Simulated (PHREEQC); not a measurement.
0.62 g of hydrous ferric oxide (600 m²/g; 0.2 weak and 0.005 strong sites per Fe, Dzombak-Morel constants, diffuse double layer) in 1 kg of water with 0.005 mol/kgw of an inert sodium salt and 0.0027 mol Ag2SO4, 0.0022 mol NiCl2 and 0.0015 mol BaCl2, at 25 °C; the pH is set by adding NaOH or the inert anion's acid. Oxygen alone is held at its pressure in air (log pO2 = -0.68). CO2 from the air is kept out. No solid was allowed to form.

The series has 17 steps of pH, from 4 to 12.

Computed with PHREEQC (ion-association model, wateq4f.dat).

At which pH does the surface charge pass through zero?

Near pH 11.2.

Along this series the solution becomes supersaturated in solids that the run did not let form, among them Barite, Ni(OH)2, Ni4(OH)6SO4, Cerargyrite, Ag2O.
